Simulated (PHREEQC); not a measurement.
Part of a PHREEQC output (ion-association model, phreeqc.dat) (species under 1e-09 mol/kgw left out):

```
Initial solution 1.

-----------------------------Solution composition------------------------------

	Elements           Molality       Moles

	Ca                1.200e-01   1.200e-01
	Cl                2.400e-01   2.400e-01
	Fe(2)             4.600e-03   4.600e-03
	S(6)              4.600e-03   4.600e-03

----------------------------Description of solution----------------------------

                                       pH  =   6.194      Charge balance
                                       pe  =   4.000
    Specific Conductance (µS/cm,  25°C)  = 21884
                        Density (g/cm³)  =   1.03001
                               Volume (L)  =   0.98447
                        Activity of water  =   0.994
                 Ionic strength (mol/kgw)  =   3.679e-01
                       Mass of water (kg)  =   1.000e+00
                 Total alkalinity (eq/kg)  =  -1.114e-16
                       Temperature (°C)  =  25.00
                           Pressure (atm)  = 500.00
                  Electrical balance (eq)  =  -1.296e-11
 Percent error, 100*(Cat-|An|)/(Cat+|An|)  =  -0.00
                               Iterations  =   5
                                  Total H  = 1.110124e+02
                                  Total O  = 5.552462e+01

----------------------------Distribution of species----------------------------

                                               Log       Log       Log    mole V
   Species          Molality    Activity  Molality  Activity     Gamma  cm³/mol

   H+              8.211e-07   6.400e-07    -6.086    -6.194    -0.108      0.00
   OH-             3.511e-08   2.330e-08    -7.455    -7.633    -0.178     -1.61
   H2O             5.551e+01   9.938e-01     1.744    -0.003     0.000     17.68
Ca            1.200e-01
   Ca+2            1.176e-01   3.353e-02    -0.930    -1.475    -0.545    -13.93
   CaSO4           2.389e-03   2.600e-03    -2.622    -2.585     0.037      8.78
   CaHSO4+         1.777e-08   1.308e-08    -7.750    -7.883    -0.133     (0)
   CaOH+           1.268e-08   9.329e-09    -7.897    -8.030    -0.133     (0)
Cl            2.400e-01
   Cl-             2.396e-01   1.623e-01    -0.620    -0.790    -0.169     18.84
   FeCl+           3.662e-04   2.695e-04    -3.436    -3.569    -0.133     (0)
Fe(2)         4.600e-03
   Fe+2            4.170e-03   1.173e-03    -2.380    -2.931    -0.551    -17.62
   FeCl+           3.662e-04   2.695e-04    -3.436    -3.569    -0.133     (0)
   FeSO4           6.298e-05   6.855e-05    -4.201    -4.164     0.037     18.97
   FeOH+           8.176e-07   5.769e-07    -6.087    -6.239    -0.151     (0)
S(6)          4.600e-03
   CaSO4           2.389e-03   2.600e-03    -2.622    -2.585     0.037      8.78
   SO4-2           2.148e-03   5.147e-04    -2.668    -3.288    -0.620     14.57
   FeSO4           6.298e-05   6.855e-05    -4.201    -4.164     0.037     18.97
   HSO4-           2.601e-08   1.914e-08    -7.585    -7.718    -0.133     39.81
   CaHSO4+         1.777e-08   1.308e-08    -7.750    -7.883    -0.133     (0)

------------------------------Saturation indices-------------------------------

  Phase               SI** log IAP   log K(298 K, 500 atm)

  Gypsum           -0.52     -4.77   -4.25  CaSO4:2H2O
  H2(g)           -20.44    -23.79   -3.35  H2
  H2O(g)           -1.35     -0.00    1.35  H2O
  Melanterite      -2.96     -6.24   -3.28  FeSO4:7H2O
  O2(g)           -42.10    -45.26   -3.16  O2

**For a gas, SI = log10(fugacity). Fugacity = pressure * phi / 1 atm.
  For ideal gases, phi = 1.
```

Problem. What share of the S does its main species hold, and what mean charge does dissolved S carry?

Solution. CaSO4 holds 52 % of the S; over all its species the charge per S is -0.93.

This is a speciation only: nothing precipitates in the calculation. Under pressure, the constants of complexes without a molar volume in the database are unreliable. Rows of some solids may be left out of the saturation table. The pe isn't typed and stays at its default of 4, so the indices of metals, sulfur and redox gases mean little. Solids without a molar volume get a wrong pressure term in the table.
